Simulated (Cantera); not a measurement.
Cantera run:

```python
import numpy as np
import cantera as ct

gas_names = """
    H HNO HNO2 HNO3 HO2 H2 H2O H2O2 N NH NH2 NH3 NH2OH NO NO2 NO3 N2 N2H2 N2H4 N2O O OH O2 O3 Ti TiO
    TiO2
""".split()
cond_names = """
    H2O(s) H2O(L) Ti(a) Ti(b) Ti(L) TiN(s) TiN(L) TiO(a) TiO(b) TiO(L) TiO2(ru) TiO2(L) Ti2O3(a)
    Ti2O3(b) Ti2O3(L) Ti3O5(a) Ti3O5(b) Ti3O5(L) Ti4O7(s) Ti4O7(L)
""".split()


def load(file, names, dense=False):
    # The tables refer to 1 bar. Condensed volumes are neglected.
    table = {s.name: s for s in ct.Species.list_from_file(file)}
    out = []
    for n in names:
        d = dict(table[n].input_data)
        d["thermo"] = dict(d["thermo"], **{"reference-pressure": 1e5})
        if dense:
            d["equation-of-state"] = {"model": "constant-volume", "density": "1e6 g/cm^3"}
        out.append(ct.Species.from_dict(d))
    return out


gas = ct.Solution(thermo="ideal-gas", species=load("nasa_gas.yaml", gas_names))
cond = {s.name: ct.Solution(thermo="fixed-stoichiometry", species=[s], name=s.name)
        for s in load("nasa_condensed.yaml", cond_names, dense=True)}
atoms = {
    'Ti': {'Ti': 1},
    'H2O': {'H': 2, 'O': 1},
    'N2': {'N': 2},
}
top_T = {}  # K; cautious upper limits of use, not melting points


def equilibrate(T, P, feed):
    n = {}
    for name, mol in feed.items():
        for a, k in atoms[name].items():
            n[a] = n.get(a, 0.0) + k * mol
    gas.TPX = T, P, n
    mass = sum(n.values()) * gas.mean_molecular_weight
    gas.equilibrate("TP")
    valid = [c for c in cond.values() if c.min_temp <= T <= top_T.get(c.name, c.max_temp)]
    mix = ct.Mixture([(gas, mass / gas.mean_molecular_weight)] + [(c, 0.0) for c in valid])
    mix.T, mix.P = T, P
    mix.equilibrate("TP", solver="vcs", rtol=1e-11, max_steps=5000)
    return mix


results = []
T = 1150  # K
P = 10000  # Pa
for m in [0.41, 0.62, 0.92, 1.4, 2, 3, 4.5, 6.6, 9.8, 15, 22]:
    feed = {'Ti': 1, 'H2O': m, 'N2': 1.4}  # mol
    mix = equilibrate(T, P, feed)
    results.append((T, P, feed, dict(zip(mix.species_names, mix.species_moles))))
    x = sorted(zip(gas.X, gas.species_names), reverse=True)
    print(f"T = {T:g} K  P = {P:g} Pa  n(H2O) = {m:g} mol  gas = {mix.phase_moles(0):.4g} mol")
    print("   x: " + "  ".join(f"{s} {v:.3e}" for v, s in x if v > 1e-05))
    print("   condensed (mol): " + ("  ".join(f"{mix.phase(i).name} {mix.phase_moles(i):.4g}"
          for i in range(1, mix.n_phases) if mix.phase_moles(i) > 1e-12) or "none"))
```

It prints:

```
T = 1150 K  P = 10000 Pa  n(H2O) = 0.41 mol  gas = 1.427 mol
   x: N2 7.127e-01  H2 2.872e-01  H2O 9.806e-05
   condensed (mol): TiN(s) 0.7658  Ti4O7(s) 0.05855
T = 1150 K  P = 10000 Pa  n(H2O) = 0.62 mol  gas = 1.697 mol
   x: N2 6.347e-01  H2 3.652e-01  H2O 1.206e-04
   condensed (mol): TiN(s) 0.6458  Ti4O7(s) 0.08854
T = 1150 K  P = 10000 Pa  n(H2O) = 0.92 mol  gas = 2.083 mol
   x: N2 5.583e-01  H2 4.416e-01  H2O 1.406e-04
   condensed (mol): TiN(s) 0.4745  Ti4O7(s) 0.1314
T = 1150 K  P = 10000 Pa  n(H2O) = 1.4 mol  gas = 2.7 mol
   x: H2 5.184e-01  N2 4.815e-01  H2O 1.582e-04
   condensed (mol): TiN(s) 0.2002  Ti4O7(s) 0.1999
T = 1150 K  P = 10000 Pa  n(H2O) = 2 mol  gas = 3.4 mol
   x: H2 5.879e-01  N2 4.118e-01  H2O 3.491e-04
   condensed (mol): TiO2(ru) 0.9953  Ti4O7(s) 0.001187
T = 1150 K  P = 10000 Pa  n(H2O) = 3 mol  gas = 4.4 mol
   x: H2 4.545e-01  N2 3.182e-01  H2O 2.273e-01
   condensed (mol): TiO2(ru) 1
T = 1150 K  P = 10000 Pa  n(H2O) = 4.5 mol  gas = 5.9 mol
   x: H2O 4.237e-01  H2 3.390e-01  N2 2.373e-01
   condensed (mol): TiO2(ru) 1
T = 1150 K  P = 10000 Pa  n(H2O) = 6.6 mol  gas = 8 mol
   x: H2O 5.750e-01  H2 2.500e-01  N2 1.750e-01
   condensed (mol): TiO2(ru) 1
T = 1150 K  P = 10000 Pa  n(H2O) = 9.8 mol  gas = 11.2 mol
   x: H2O 6.964e-01  H2 1.786e-01  N2 1.250e-01
   condensed (mol): TiO2(ru) 1
T = 1150 K  P = 10000 Pa  n(H2O) = 15 mol  gas = 16.4 mol
   x: H2O 7.927e-01  H2 1.220e-01  N2 8.537e-02
   condensed (mol): TiO2(ru) 1
T = 1150 K  P = 10000 Pa  n(H2O) = 22 mol  gas = 23.4 mol
   x: H2O 8.547e-01  H2 8.547e-02  N2 5.983e-02
   condensed (mol): TiO2(ru) 1
```

Method: chemical equilibrium by Gibbs-energy minimisation in Cantera with the NASA 1993 tables (ideal gas, pure condensed phases). Mutual solubility and eutectic melting of coexisting phases are not modelled. TiN: taken at fixed stoichiometry. Condensed phases not in the tables: Magnéli phases beyond Ti4O7. Gases not in the tables: TiO(OH)2.
